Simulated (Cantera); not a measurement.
Charge: 1 mol Si₃N₄, 0.48 mol CO₂, 17 mol N₂, equilibrated at 1125 K and 0.133 bar.

Method: chemical equilibrium by Gibbs-energy minimisation in Cantera with the NASA 1993 tables (ideal gas, pure condensed phases). Candidate condensed phases: C, Si, SiC, SiO₂, Si₂N₂O, Si₃N₄; 34 gas species. Mutual solubility and eutectic melting of coexisting phases are not modelled. Kinetics and transport are ignored.

Base state: N₂ 1.00 (mole fractions); condensed: C(graphite) + Si₂N₂O(s) + Si₃N₄(s).

Q: What changes in the equilibrium state with this change: temperature from 1125 K to 2175 K?

A: 
```csv
species,before,after
N₂,1.00,0.949
SiO,<1e-9,0.0277
CO,5.23e-8,0.0203
Si,<1e-9,0.00216
Si₂N,<1e-9,0.000154
"C(graphite), mol",0.480,0
"Si₂N₂O(s), mol",0.960,0
"Si₃N₄(s), mol",0.360,0
"Si(l), mol",0,2.31
"SiC(s), mol",0,0.0722
```
The tables' values for SiN are old estimates; treat these amounts as uncertain.

Q: What changes in the equilibrium state with this change: Si₃N₄ replaced by SiC?

A: 
| species | before | after |
|---|---|---|
| N₂ | 1.00 | 0.985 |
| CO | 5.23e-8 | 0.0155 |
| C(graphite), mol | 0.480 | 1.22 |
| Si₂N₂O(s), mol | 0.960 | 0.433 |
| Si₃N₄(s), mol | 0.360 | 0 |
| SiO₂(β-quartz), mol | 0 | 0.133 |
N₂ is the only nitrogen source here; it is nearly inert below about 1500 K, so the nitride shown seldom forms there in practice.

Q: What changes in the equilibrium state with this change: pressure from 0.133 bar to 2.40e-6 bar?

A: 
```tsv
species	before	after
N₂	1.00	1.000
C(graphite), mol	0.480	0
Si₂N₂O(s), mol	0.960	0.960
Si₃N₄(s), mol	0.360	0.200
SiC(s), mol	0	0.480
```
